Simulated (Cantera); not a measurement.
Cantera run:

```python
import numpy as np
import cantera as ct

gas_names = """
    HCL O CL
""".split()
cond_names = """
    Cs(cr) Cs(L) CsOH(a) CsOH(b) CsOH(c) CsOH(L)
""".split()


# ... load() reads the species with a 1 bar reference pressure and builds the phases ...
species = {s.name: s for s in load("nasa_gas.yaml", gas_names) + load("nasa_condensed.yaml", cond_names)}
# Each term lists the table entries of one substance; the one whose range holds T is used.
reactions = {
    'Cs + HCl(g) + O(g) = Cl(g) + CsOH':
        [(-1, ['Cs(cr)', 'Cs(L)']), (-1, ['HCL']), (-1, ['O']), (1, ['CL']), (1, ['CsOH(a)', 'CsOH(b)', 'CsOH(c)', 'CsOH(L)'])],
}


def pick(names, T):
    return next(species[n] for n in names if species[n].thermo.min_temp <= T <= species[n].thermo.max_temp)


results = []
for label, terms in reactions.items():
    print(label)
    print("     T/K   dH/kJ  dS/(J/K)   dG/kJ   log10 K")
    for T in [498, 598, 698, 798, 898, 998, 1098, 1198, 1298]:
        used = [(nu, pick(names, T)) for nu, names in terms]
        dH = sum(nu * s.thermo.h(T) for nu, s in used) / 1e6
        dS = sum(nu * s.thermo.s(T) for nu, s in used) / 1e3
        dG = dH - T * dS / 1e3
        logK = -dG * 1e6 / (ct.gas_constant * T * np.log(10))
        results.append((label, T, dH, dS, dG, logK, [s.name for _, s in used]))
        print(f"{T:8g} {dH:8.1f} {dS:8.1f} {dG:8.1f} {logK:8.2f}")
```

Output:

```
Cs + HCl(g) + O(g) = Cl(g) + CsOH
     T/K   dH/kJ  dS/(J/K)   dG/kJ   log10 K
     498   -444.1   -153.7   -367.6    38.56
     598   -437.0   -141.3   -352.5    30.79
     698   -434.7   -137.6   -338.6    25.34
     798   -432.3   -134.4   -325.0    21.27
     898   -430.0   -131.7   -311.7    18.13
     998   -427.8   -129.4   -298.6    15.63
    1098   -425.7   -127.4   -285.8    13.60
    1198   -423.9   -125.8   -273.1    11.91
    1298   -422.2   -124.5   -260.6    10.49
```

Cantera with NASA thermochemical tables; ideal gases at 1 bar, condensed phases pure. Condensed species are held in their standard states even where they would react or evaporate.
